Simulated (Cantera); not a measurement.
Source: NASA polynomial tables (part measured, part estimated), evaluated in Cantera. Values are per mole of reaction as written; species without (g) are pure solids or liquids, kept so even where they would boil at 1 bar. VO: taken at fixed stoichiometry.

3 H2(g) + 2 V2O5 ⇌ 4 VO + 6 OH(g)

| T (K) | ΔH° (kJ) | ΔS° (J/K) | ΔG° (kJ) | log10 K | condensed phases |
|---|---|---|---|---|---|
| 300 | … | … | … | … | V2O5(s), VO(s) |
| 2275 | 1667.4 | 535.1 | 450.1 | -10.33 | V2O5(l), VO(l) |
| 2300 | … | … | … | … | V2O5(l), VO(l) |
| 2325 | 1666.3 | 534.6 | 423.3 | -9.51 | V2O5(l), VO(l) |
| 2350 | 1665.7 | 534.4 | 410.0 | -9.11 | V2O5(l), VO(l) |
| 2375 | 1665.2 | 534.1 | 396.6 | -8.72 | V2O5(l), VO(l) |
| 2400 | 1664.6 | 533.9 | 383.3 | -8.34 | V2O5(l), VO(l) |
| 2425 | 1664.1 | 533.7 | 369.9 | -7.97 | V2O5(l), VO(l) |

Q: Complete the blanks.

A: 
- 300, ΔH° (kJ): 1610.2
- 300, ΔS° (J/K): 605.6
- 300, ΔG° (kJ): 1428.5
- 300, log10 K: -248.72
- 2300, ΔH° (kJ): 1666.9
- 2300, ΔS° (J/K): 534.9
- 2300, ΔG° (kJ): 436.7
- 2300, log10 K: -9.92
